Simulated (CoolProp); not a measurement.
200 sccm (0 °C, 1 atm) of nitrogen bubbles through liquid acetone at 301.5 K and leaves saturated at a total pressure of 0.15 MPa (ideal gas phase). Each further row changes one setting.

The numbers come from the reference Helmholtz-energy equation of state, Lemmon 2006 in CoolProp. It is a short technical equation, of lower accuracy than the large ones.

| case | vapour pressure (kPa) | mole fraction of vapour | delivery (mg/min) | delivery (sccm) | change of delivery for a bath 1 K warmer (%) |
|---|---|---|---|---|---|
| as stated | 35.4 | 0.236 | 160 | 61.9 | 5.7 |
| bath temperature 306.5 K | 43.5 | 0.290 | 212 | 81.8 | 5.9 |
| total pressure 0.3 MPa | 35.4 | 0.118 | 69.4 | 26.8 | 4.9 |
